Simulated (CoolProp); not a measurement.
The fluid at 298.15 K and 5.46 MPa (liquid) is heated at constant pressure to 374.4 K. The same conditions are run with several fluids, on thermodynamics alone (safety and materials aside).

Values from CoolProp's reference Helmholtz-energy equation of state of each fluid (CH3F (R41): Lemmon 2006; propane: Lemmon 2009; n-decane: Lemmon 2006; 1-butene: Lemmon 2005; R152A: Outcalt 1996).

Task: Rank CH3F (R41), propane, n-decane, 1-butene, R152A by heat (kJ/kg), highest first.

Result: CH3F (R41) (378), propane (247), 1-butene (189), n-decane (178), R152A (153)

```json
[
 {"fluid": "CH3F (R41)", "final phase": "gas", "final density (kg/m³)": "76.6"},
 {"fluid": "propane", "final phase": "supercritical", "final density (kg/m³)": "328"},
 {"fluid": "n-decane", "final phase": "liquid", "final density (kg/m³)": "673"},
 {"fluid": "1-butene", "final phase": "liquid", "final density (kg/m³)": "493"},
 {"fluid": "R152A", "final phase": "liquid", "final density (kg/m³)": "668"}
]
```
